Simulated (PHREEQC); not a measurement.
Part of a PHREEQC output (ion-association model, phreeqc.dat) (species under 1e-09 mol/kgw left out):

```
Initial solution 1.

-----------------------------Solution composition------------------------------

	Elements           Molality       Moles

	Cl                6.100e-05   6.100e-05
	P                 2.100e-03   2.100e-03

----------------------------Description of solution----------------------------

                                       pH  =   2.770      Charge balance
                                       pe  =   4.000
    Specific Conductance (µS/cm,  20°C)  = 585
                        Density (g/cm³)  =   0.99833
                               Volume (L)  =   1.00188
                        Activity of water  =   1.000
                 Ionic strength (mol/kgw)  =   1.776e-03
                       Mass of water (kg)  =   1.000e+00
                 Total alkalinity (eq/kg)  =  -2.161e-03
                       Temperature (°C)  =  20.00
                  Electrical balance (eq)  =  -2.097e-16
 Percent error, 100*(Cat-|An|)/(Cat+|An|)  =  -0.00
                               Iterations  =   8
                                  Total H  = 1.110188e+02
                                  Total O  = 5.551462e+01

----------------------------Distribution of species----------------------------

                                               Log       Log       Log    mole V
   Species          Molality    Activity  Molality  Activity     Gamma  cm³/mol

   H+              1.775e-03   1.700e-03    -2.751    -2.770    -0.019      0.00
   H2O             5.551e+01   9.999e-01     1.744    -0.000     0.000     18.05
Cl            6.100e-05
   Cl-             6.100e-05   5.822e-05    -4.215    -4.235    -0.020     17.92
P             2.100e-03
   H2PO4-          1.714e-03   1.638e-03    -2.766    -2.786    -0.020     33.33
   H3PO4           3.856e-04   3.857e-04    -3.414    -3.414     0.000     47.12
   HPO4-2          6.987e-08   5.815e-08    -7.156    -7.235    -0.080      6.89

------------------------------Saturation indices-------------------------------

  Phase               SI** log IAP   log K(293 K,   1 atm)

  H2(g)           -13.58    -16.67   -3.09  H2
  H2O(g)           -1.63     -0.00    1.63  H2O
  O2(g)           -57.83    -60.69   -2.85  O2

**For a gas, SI = log10(fugacity). Fugacity = pressure * phi / 1 atm.
  For ideal gases, phi = 1.
```

Q: What share of the P does its main species hold, and what mean charge does dissolved P carry?

A: H2PO4- holds 82 % of the P; over all its species the charge per P is -0.82.

No solid was allowed to form. Complexes and solids missing from the database can't appear. Rows of some solids may be left out of the saturation table. The pe isn't typed and stays at its default of 4, so the indices of metals, sulfur and redox gases mean little.
